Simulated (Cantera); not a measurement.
An isothermal, constant-pressure homogeneous reactor starts with C₂H₄ : O₂ : N₂ = 0.0024 : 0.0043 : 1 (molar parts), at 1050 K and 1.01 bar. Integrator tolerance rtol = 1e-08.

Detailed kinetics in Cantera: GRI-Mech 3.0 (53 species, 325 reactions). GRI-Mech 3.0 was tuned for natural gas; its chemistry of ethylene as a main component is partial and can be far from experiment.

### Question
What does this change do: pressure from 1.01 bar to 14.0 bar?

### Answer
```csv
quantity,before,after
x(C₂H₄) at 2.00 s,3.60e-5 (gas-phase equilibrium <1e-12),0.000132 (gas-phase equilibrium <1e-12)
x(O₂) at 2.00 s,0.000238 (gas-phase equilibrium <1e-12),3.83e-6 (gas-phase equilibrium <1e-12)
x(H₂) at 2.00 s,0.00136 (gas-phase equilibrium 0.00297),0.000719 (gas-phase equilibrium 0.00296)
x(HO₂) at 2.00 s,7.81e-8 (gas-phase equilibrium <1e-12),1.32e-9 (gas-phase equilibrium <1e-12)
x(CH₂O) at 2.00 s,9.01e-7 (gas-phase equilibrium 4.43e-12),1.98e-7 (gas-phase equilibrium 6.12e-11)
```
The pressure lies above the range GRI-Mech 3.0 was tuned for (to about 10 atm).

### Question
What does this change do: temperature 1050 to 1475 K?

### Answer
| quantity | before | after |
|---|---|---|
| x(C₂H₄) at 2.00 s | 3.60e-5 (gas-phase equilibrium <1e-12) | <1e-12 (gas-phase equilibrium <1e-12) |
| x(O₂) at 2.00 s | 0.000238 (gas-phase equilibrium <1e-12) | 3.17e-11 (gas-phase equilibrium 1.85e-12) |
| x(H₂) at 2.00 s | 0.00136 (gas-phase equilibrium 0.00297) | 0.00236 (gas-phase equilibrium 0.00237) |
| x(HO₂) at 2.00 s | 7.81e-8 (gas-phase equilibrium <1e-12) | <1e-12 (gas-phase equilibrium <1e-12) |
| x(CH₂O) at 2.00 s | 9.01e-7 (gas-phase equilibrium 4.43e-12) | 3.69e-12 (gas-phase equilibrium 3.58e-12) |
